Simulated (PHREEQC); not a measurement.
Part of a PHREEQC output (ion-association model, phreeqc.dat) (species under 1e-09 mol/kgw left out):

```
Initial solution 1.

-----------------------------Solution composition------------------------------

	Elements           Molality       Moles

	F                 2.540e-03   2.540e-03
	P                 7.500e-04   7.500e-04
	S(6)              4.700e-04   4.700e-04
	Si                1.900e-04   1.900e-04

----------------------------Description of solution----------------------------

                                       pH  =   2.691      Charge balance
                                       pe  =   4.000
    Specific Conductance (µS/cm,  25°C)  = 831
                        Density (g/cm³)  =   0.99716
                               Volume (L)  =   1.00303
                        Activity of water  =   1.000
                 Ionic strength (mol/kgw)  =   2.618e-03
                       Mass of water (kg)  =   1.000e+00
                 Total alkalinity (eq/kg)  =  -4.230e-03
                       Temperature (°C)  =  25.00
                  Electrical balance (eq)  =   3.406e-14
 Percent error, 100*(Cat-|An|)/(Cat+|An|)  =   0.00
                               Iterations  =  12
                                  Total H  = 1.110184e+02
                                  Total O  = 5.551157e+01

----------------------------Distribution of species----------------------------

                                               Log       Log       Log    mole V
   Species          Molality    Activity  Molality  Activity     Gamma  cm³/mol

   H+              2.145e-03   2.036e-03    -2.669    -2.691    -0.023      0.00
   H2O             5.551e+01   9.999e-01     1.744    -0.000     0.000     18.07
F             2.540e-03
   HF              1.566e-03   1.567e-03    -2.805    -2.805     0.000     12.50
   F-              5.432e-04   5.132e-04    -3.265    -3.290    -0.025     -1.30
   SiF6-2          7.075e-05   5.668e-05    -4.150    -4.247    -0.096     42.65
   HF2-            3.264e-06   3.085e-06    -5.486    -5.511    -0.024     22.08
P             7.500e-04
   H2PO4-          5.843e-04   5.530e-04    -3.233    -3.257    -0.024     33.23
   H3PO4           1.656e-04   1.657e-04    -3.781    -3.781     0.000     47.41
   HPO4-2          2.105e-08   1.687e-08    -7.677    -7.773    -0.096      6.78
S(6)          4.700e-04
   SO4-2           4.025e-04   3.224e-04    -3.395    -3.492    -0.096     14.59
   HSO4-           6.750e-05   6.381e-05    -4.171    -4.195    -0.024     40.30
Si            1.900e-04
   H4SiO4          1.193e-04   1.193e-04    -3.924    -3.923     0.000     52.08
   SiF6-2          7.075e-05   5.668e-05    -4.150    -4.247    -0.096     42.65

------------------------------Saturation indices-------------------------------

  Phase               SI** log IAP   log K(298 K,   1 atm)

  Chalcedony       -0.37     -3.92   -3.55  SiO2
  H2(g)           -13.43    -16.53   -3.10  H2
  H2O(g)           -1.50     -0.00    1.50  H2O
  O2(g)           -56.42    -59.31   -2.89  O2
  Quartz            0.06     -3.92   -3.98  SiO2
  SiO2(a)          -1.21     -3.92   -2.71  SiO2

**For a gas, SI = log10(fugacity). Fugacity = pressure * phi / 1 atm.
  For ideal gases, phi = 1.
```

Question: What share of the S does its main species hold, and what mean charge does dissolved S carry?

Answer: SO4-2 holds 86 % of the S; over all its species the charge per S is -1.86.

This is a speciation only: nothing precipitates in the calculation. The solution is supersaturated, for example in Quartz (slow to form), so a real one may precipitate; this is no full list. SiF6-2 is the database's only silicon fluoride. Rows of some solids may be left out of the saturation table. The pe isn't typed and stays at its default of 4, so the indices of metals, sulfur and redox gases mean little. The printed conductance leaves out ions that have no diffusion coefficient in the database.
